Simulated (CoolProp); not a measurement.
The fluid at 293.15 K and 0.816 MPa expands adiabatically to 0.508 MPa with isentropic efficiency 1. The same conditions are run with several fluids, on thermodynamics alone (safety and materials aside).

Values from CoolProp's reference Helmholtz-energy equation of state of each fluid (CH2F2 (R32): Tillner-Roth 1997; R1123: Akasaka 2020; normal hydrogen: Leachman 2009; CH3F (R41): Lemmon 2006; ethane: Bücker 2006).

Problem. Rank CH2F2 (R32), R1123, normal hydrogen, CH3F (R41), ethane by work (kJ/kg), highest first.

Solution. normal hydrogen (538), ethane (34.6), CH3F (R41) (29.9), CH2F2 (R32) (18.9), R1123 (12.4)

```
fluid            final temperature (K)  final density (kg/m³)
---------------  ---------------------  ---------------------
CH2F2 (R32)                      265.9                   13.3
R1123                            274.4                   19.8
normal hydrogen                  255.4                  0.481
CH3F (R41)                       262.6                   8.49
ethane                           269.7                   7.20
```
